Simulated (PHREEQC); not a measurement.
PHREEQC input (ion-association model, phreeqc.dat):

```
SOLUTION 1
  temp 20
  units mg/L
  pH 2.48
  pe 8.3
  Na 77.3 charge
  K 50.2
  Ca 247
  Mg 121
  Cl 44
  S(6) 1570 as SO4
  Br 2.13
  Al 0.176
END
```

Output (species under 1e-10 mol/kgw left out):

```
Initial solution 1.

-----------------------------Solution composition------------------------------

	Elements           Molality       Moles

	Al                6.537e-06   6.537e-06
	Br                2.671e-05   2.671e-05
	Ca                6.176e-03   6.176e-03
	Cl                1.244e-03   1.244e-03
	K                 1.287e-03   1.287e-03
	Mg                4.988e-03   4.988e-03
	Na                4.688e-03   4.688e-03  Charge balance
	S(6)              1.638e-02   1.638e-02

----------------------------Description of solution----------------------------

                                       pH  =   2.480
                                       pe  =   8.300
    Specific Conductance (µS/cm,  20°C)  = 3218
                        Density (g/cm³)  =   1.00021
                               Volume (L)  =   1.00194
                        Activity of water  =   0.999
                 Ionic strength (mol/kgw)  =   4.303e-02
                       Mass of water (kg)  =   1.000e+00
                 Total alkalinity (eq/kg)  =  -5.706e-03
                       Temperature (°C)  =  20.00
                  Electrical balance (eq)  =   2.845e-12
 Percent error, 100*(Cat-|An|)/(Cat+|An|)  =   0.00
                               Iterations  =   8
                                  Total H  = 1.110181e+02
                                  Total O  = 5.557173e+01

----------------------------Distribution of species----------------------------

                                               Log       Log       Log    mole V
   Species          Molality    Activity  Molality  Activity     Gamma  cm³/mol

   H+              3.847e-03   3.311e-03    -2.415    -2.480    -0.065      0.00
   H2O             5.551e+01   9.994e-01     1.744    -0.000     0.000     18.05
Al            6.537e-06
   AlSO4+          4.774e-06   3.968e-06    -5.321    -5.401    -0.080     (0)
   Al+3            9.914e-07   2.573e-07    -6.004    -6.590    -0.586    -41.12
   Al(SO4)2-       7.680e-07   6.383e-07    -6.115    -6.195    -0.080     (0)
   AlHSO4+2        2.344e-09   1.118e-09    -8.630    -8.951    -0.321     (0)
   AlOH+2          1.126e-09   5.553e-10    -8.949    -9.255    -0.307    -27.14
Br            2.671e-05
   Br-             2.671e-05   2.186e-05    -4.573    -4.660    -0.087     24.46
Ca            6.176e-03
   Ca+2            4.268e-03   2.109e-03    -2.370    -2.676    -0.306    -17.74
   CaSO4           1.862e-03   1.880e-03    -2.730    -2.726     0.004      7.30
   CaHSO4+         4.598e-05   3.821e-05    -4.337    -4.418    -0.080     (0)
Cl            1.244e-03
   Cl-             1.244e-03   1.026e-03    -2.905    -2.989    -0.083     18.06
K             1.287e-03
   K+              1.246e-03   1.026e-03    -2.905    -2.989    -0.084      8.98
   KSO4-           4.101e-05   3.437e-05    -4.387    -4.464    -0.077     34.12
Mg            4.988e-03
   Mg+2            3.248e-03   1.640e-03    -2.488    -2.785    -0.297    -21.18
   MgSO4           1.739e-03   1.757e-03    -2.760    -2.755     0.004      5.63
Na            4.688e-03
   Na+             4.573e-03   3.816e-03    -2.340    -2.418    -0.079     -1.51
   NaSO4-          1.151e-04   9.644e-05    -3.939    -4.016    -0.077     15.40
S(6)          1.638e-02
   SO4-2           1.076e-02   5.208e-03    -1.968    -2.283    -0.315     14.43
   CaSO4           1.862e-03   1.880e-03    -2.730    -2.726     0.004      7.30
   HSO4-           1.813e-03   1.507e-03    -2.742    -2.822    -0.080     40.06
   MgSO4           1.739e-03   1.757e-03    -2.760    -2.755     0.004      5.63
   NaSO4-          1.151e-04   9.644e-05    -3.939    -4.016    -0.077     15.40
   CaHSO4+         4.598e-05   3.821e-05    -4.337    -4.418    -0.080     (0)
   KSO4-           4.101e-05   3.437e-05    -4.387    -4.464    -0.077     34.12
   AlSO4+          4.774e-06   3.968e-06    -5.321    -5.401    -0.080     (0)
   Al(SO4)2-       7.680e-07   6.383e-07    -6.115    -6.195    -0.080     (0)
   AlHSO4+2        2.344e-09   1.118e-09    -8.630    -8.951    -0.321     (0)

------------------------------Saturation indices-------------------------------

  Phase               SI** log IAP   log K(293 K,   1 atm)

  Al(OH)3(a)      -10.28      0.85   11.13  Al(OH)3
  Alunite         -11.67    -12.45   -0.77  KAl3(SO4)2(OH)6
  Gibbsite         -7.55      0.85    8.40  Al(OH)3
  Gypsum           -0.38     -4.96   -4.58  CaSO4:2H2O
  H2(g)           -21.60    -24.69   -3.09  H2
  H2O(g)           -1.63     -0.00    1.63  H2O
  Halite           -6.97     -5.41    1.57  NaCl
  O2(g)           -41.79    -44.65   -2.85  O2
  Sylvite          -6.85     -5.98    0.87  KCl

**For a gas, SI = log10(fugacity). Fugacity = pressure * phi / 1 atm.
  For ideal gases, phi = 1.
```

This is a speciation only: nothing precipitates in the calculation. Rows of some solids may be left out of the saturation table.
